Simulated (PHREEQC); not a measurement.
Solution (25 °C): 1.2 mol MgCl2, 0.33 mol MgSO4 and 3.9e-05 mol H4SiO4 per kg of water. Closed to the air; pH follows from the charge balance.

Equilibrium calculation in PHREEQC: Pitzer model, pitzer.dat.

Each row changes one thing in this solution. Precipitation was switched off in this run.

| case | pH | MgOH+ (mol/kgw) | SI of Bischofite (MgCl2:6H2O) | SI of Brucite (Mg(OH)2) |
|---|---|---|---|---|
| as made | 5.78 | 1.30e-6 | -4.41 | -5.51 |
| H4SiO4 from 3.9e-05 to 3.9e-06 mol/kgw | 5.79 | 1.33e-6 | -4.41 | -5.50 |
| MgCl2 from 1.2 to 0.24 mol/kgw | 6.49 | 8.21e-7 | (withheld) | (withheld) |
| H4SiO4 left out | 5.79 | 1.33e-6 | -4.41 | -5.50 |
| MgSO4 left out | 5.78 | 7.40e-7 | (withheld) | (withheld) |
| H4SiO4 from 3.9e-05 to 5.85e-05 mol/kgw | 5.78 | 1.29e-6 | -4.41 | (withheld) |

What belongs in the gaps?


- MgCl2 from 1.2 to 0.24 mol/kgw, SI of Bischofite (MgCl2:6H2O): -6.71
- MgCl2 from 1.2 to 0.24 mol/kgw, SI of Brucite (Mg(OH)2): -5.10
- MgSO4 left out, SI of Bischofite (MgCl2:6H2O): -4.56
- MgSO4 left out, SI of Brucite (Mg(OH)2): -5.67
- H4SiO4 from 3.9e-05 to 5.85e-05 mol/kgw, SI of Brucite (Mg(OH)2): -5.52

Complexes and solids missing from the database can't appear. In brines, pH and single-ion activities rest on the MacInnes convention.
